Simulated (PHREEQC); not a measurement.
Part of a PHREEQC output (ion-association model, phreeqc.dat) (species under 1e-09 mol/kgw left out):

```
Initial solution 1.

-----------------------------Solution composition------------------------------

	Elements           Molality       Moles

	B                 4.200e-04   4.200e-04
	F                 1.680e-03   1.680e-03
	K                 2.940e-02   2.940e-02
	N(-3)             4.200e-04   4.200e-04
	Na                4.200e-02   4.200e-02
	P                 9.800e-03   9.800e-03
	S(-2)             2.100e-02   2.100e-02

----------------------------Description of solution----------------------------

                                       pH  =  11.429      Charge balance
                                       pe  =   4.000
    Specific Conductance (µS/cm,  50°C)  = 14506
                        Density (g/cm³)  =   0.99161
                               Volume (L)  =   1.01263
                        Activity of water  =   0.998
                 Ionic strength (mol/kgw)  =   9.419e-02
                       Mass of water (kg)  =   1.000e+00
                 Total alkalinity (eq/kg)  =   6.034e-02
                       Temperature (°C)  =  50.00
                  Electrical balance (eq)  =  -1.725e-13
 Percent error, 100*(Cat-|An|)/(Cat+|An|)  =  -0.00
                               Iterations  =  10
                                  Total H  = 1.110554e+02
                                  Total O  = 5.556604e+01

----------------------------Distribution of species----------------------------

                                               Log       Log       Log    mole V
   Species          Molality    Activity  Molality  Activity     Gamma  cm³/mol

   OH-             1.936e-02   1.466e-02    -1.713    -1.834    -0.121     -3.37
   H2O             5.551e+01   9.979e-01     1.744    -0.001     0.000     18.23
B             4.200e-04
   H2BO3-          4.186e-04   3.247e-04    -3.378    -3.489    -0.110     (0)
   H3BO3           1.350e-06   1.380e-06    -5.870    -5.860     0.009     40.67
   BF(OH)3-        1.132e-09   8.775e-10    -8.946    -9.057    -0.110     (0)
F             1.680e-03
   F-              1.657e-03   1.254e-03    -2.781    -2.902    -0.121     -1.18
   NaF             2.303e-05   2.353e-05    -4.638    -4.628     0.009      7.96
   BF(OH)3-        1.132e-09   8.775e-10    -8.946    -9.057    -0.110     (0)
K             2.940e-02
   K+              2.929e-02   2.225e-02    -1.533    -1.653    -0.119      9.84
   KHPO4-          1.085e-04   8.502e-05    -3.965    -4.070    -0.106     37.13
N(-3)         4.200e-04
   NH3             4.193e-04   4.284e-04    -3.378    -3.368     0.009     24.87
   NH4+            7.463e-07   5.523e-07    -6.127    -6.258    -0.131     18.53
Na            4.200e-02
   Na+             4.182e-02   3.260e-02    -1.379    -1.487    -0.108     -0.17
   NaHPO4-         1.590e-04   1.246e-04    -3.799    -3.904    -0.106     42.03
   NaF             2.303e-05   2.353e-05    -4.638    -4.628     0.009      7.96
P             9.800e-03
   HPO4-2          5.330e-03   1.960e-03    -2.273    -2.708    -0.434      6.75
   PO4-3           4.203e-03   3.760e-04    -2.376    -3.425    -1.048    -23.19
   NaHPO4-         1.590e-04   1.246e-04    -3.799    -3.904    -0.106     42.03
   KHPO4-          1.085e-04   8.502e-05    -3.965    -4.070    -0.106     37.13
   H2PO4-          1.319e-07   1.034e-07    -6.880    -6.986    -0.106     32.99
S(-2)         2.100e-02
   HS-             1.586e-02   1.201e-02    -1.800    -1.921    -0.121     21.46
   S-2             5.138e-03   1.889e-03    -2.289    -2.724    -0.434     (0)
   H2S             2.132e-07   2.178e-07    -6.671    -6.662     0.009     37.24

------------------------------Saturation indices-------------------------------

  Phase               SI** log IAP   log K(323 K,   1 atm)

  H2(g)           -30.97    -34.11   -3.14  H2
  H2O(g)           -0.92     -0.00    0.92  H2O
  H2S(g)           -5.40    -13.35   -7.95  H2S
  NH3(g)           -4.69     -3.37    1.32  NH3
  O2(g)           -13.69    -16.72   -3.03  O2
  Sulfur           19.85     24.20    4.34  S

**For a gas, SI = log10(fugacity). Fugacity = pressure * phi / 1 atm.
  For ideal gases, phi = 1.
```

What share of the P does its main species hold, and what mean charge does dissolved P carry?

HPO4-2 holds 54 % of the P; over all its species the charge per P is -2.40.

No solid was allowed to form. With this much S-2 the pH rests on the database's HS-/S-2 constant; if that pK is higher, the solution is more alkaline. Away from 25 °C the constants follow the database's enthalpies or fits; those with neither stay at their 25 °C values. Real BF4- forms and hydrolyses slowly; the run takes it at equilibrium. The database's pK near 12.9 for HS-/S-2 is now thought far too low, so its S-2 is overstated. Rows of some solids may be left out of the saturation table. The pe isn't typed and stays at its default of 4, so the indices of metals, sulfur and redox gases mean little. Solids whose constants lack an enthalpy keep their 25 °C log K in the table.
